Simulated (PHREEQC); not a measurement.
0.46 mol of Quartz (SiO2) reacts with 1 kg of water at 25 °C by the database's rate law, with 0.51 m² per mol, salt factor 1. O2 is buffered at 0.21 atm. The system is closed to CO2. No other solid was allowed to form.

Base run: PHREEQC, ion-association model, phreeqc.dat. Each further column changes one thing. The table gives dissolved Si (mol/kgw).

```json
[
 {"time (s)": "625000", "base": "2.98e-9", "surface area ten times larger": "2.98e-8", "temperature from 25 to 40 °C": "1.70e-8"},
 {"time (s)": "1250000", "base": "5.96e-9", "surface area ten times larger": "5.96e-8", "temperature from 25 to 40 °C": "3.39e-8"},
 {"time (s)": "1880000", "base": "8.94e-9", "surface area ten times larger": "8.93e-8", "temperature from 25 to 40 °C": "5.09e-8"},
 {"time (s)": "3120000", "base": "1.49e-8", "surface area ten times larger": "1.49e-7", "temperature from 25 to 40 °C": "8.47e-8"},
 {"time (s)": "3750000", "base": "1.79e-8", "surface area ten times larger": "1.79e-7", "temperature from 25 to 40 °C": "1.02e-7"},
 {"time (s)": "4380000", "base": "2.09e-8", "surface area ten times larger": "2.08e-7", "temperature from 25 to 40 °C": "1.19e-7"},
 {"time (s)": "5620000", "base": "2.68e-8", "surface area ten times larger": "2.68e-7", "temperature from 25 to 40 °C": "1.53e-7"},
 {"time (s)": "6250000", "base": "2.98e-8", "surface area ten times larger": "2.97e-7", "temperature from 25 to 40 °C": "1.69e-7"},
 {"time (s)": "6880000", "base": "3.28e-8", "surface area ten times larger": "3.27e-7", "temperature from 25 to 40 °C": "1.86e-7"},
 {"time (s)": "7500000", "base": "3.57e-8", "surface area ten times larger": "3.57e-7", "temperature from 25 to 40 °C": "2.03e-7"},
 {"time (s)": "8120000", "base": "3.87e-8", "surface area ten times larger": "3.87e-7", "temperature from 25 to 40 °C": "2.20e-7"},
 {"time (s)": "9380000", "base": "4.47e-8", "surface area ten times larger": "4.46e-7", "temperature from 25 to 40 °C": "2.54e-7"},
 {"time (s)": "1.00e7", "base": "4.77e-8", "surface area ten times larger": "4.76e-7", "temperature from 25 to 40 °C": "2.71e-7"}
]
```

 Away from 25 °C the constants follow the database's enthalpies or fits; those with neither stay at their 25 °C values.
